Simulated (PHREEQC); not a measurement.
Consider water at 25 °C with 0.0092 mol/kgw CuCl2, 3e-05 mol/kgw Na2B4O7 and 0.00015 mol/kgw H3AsO4. It is in equilibrium with CO2 at log p = -2 (atm). Otherwise closed; pH follows from the charge balance.

Model: ion-association model, wateq4f.dat, run in PHREEQC.

### Question
The ionic strength comes out as 0.0272 mol/kgw. What activity coefficients do CuCl+, CuHCO3+, Na+, Cl-, Cu+2 get?

### Answer
CuCl+ 0.85, CuHCO3+ 0.86, Na+ 0.86, Cl- 0.85, Cu+2 0.56.

Precipitation was switched off in this run. Species that the database lacks are ignored. The database has no arsenate complexes of Cu.
